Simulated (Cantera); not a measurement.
What does this Cantera script print?

```python
import numpy as np
import cantera as ct

gas_names = """
    C CN CO CO2 C2 CCN CNC C2N2 C2O C3 C3O2 C4 C4N2 C5 N NCO NO NO2 NO3 N2 N2O O O2 O3 Si SiC SiC2 SiN
    SiO SiO2 Si2 Si2C Si2N Si3
""".split()
cond_names = """
    C(gr) Si(cr) Si(L) SiC(b) SiO2(Lqz) SiO2(hqz) SiO2(L) Si2N2O(s) Si3N4(a)
""".split()


# ... load() reads the species with a 1 bar reference pressure and builds the phases ...
atoms = {
    'SiC': {'Si': 1, 'C': 1},
    'CO2': {'C': 1, 'O': 2},
    'N2': {'N': 2},
}
top_T = {'C(gr)': 4500, 'SiC(b)': 3050, 'Si2N2O(s)': 2100, 'Si3N4(a)': 2400}  # K; cautious upper limits of use, not melting points


# ... equilibrate(T, P, feed) seeds the gas with the atoms and calls Mixture.equilibrate('TP', solver="vcs", rtol=1e-11, max_steps=5000) ...
results = []
feed = {'SiC': 1, 'CO2': 0.05, 'N2': 30}  # mol
T = 2073  # K
P = 200000  # Pa
mix = equilibrate(T, P, feed)
results.append((T, P, feed, dict(zip(mix.species_names, mix.species_moles))))
x = sorted(zip(gas.X, gas.species_names), reverse=True)
print(f"T = {T:g} K  P = {P:g} Pa  gas = {mix.phase_moles(0):.4g} mol")
print("   x: " + "  ".join(f"{s} {v:.3e}" for v, s in x if v > 0.0001))
print("   condensed (mol): " + ("  ".join(f"{mix.phase(i).name} {mix.phase_moles(i):.4g}"
      for i in range(1, mix.n_phases) if mix.phase_moles(i) > 1e-12) or "none"))
```

Result:

```
T = 2073 K  P = 200000 Pa  gas = 30.1 mol
   x: N2 9.967e-01  CO 2.624e-03  SiO 6.986e-04
   condensed (mol): SiC(b) 0.971  Si3N4(a) 0.00237
```

Cantera equilibrium calculation (NASA polynomials, part measured and part estimated; ideal gas, pure solids and liquids). Mutual solubility and eutectic melting of coexisting phases are not modelled.
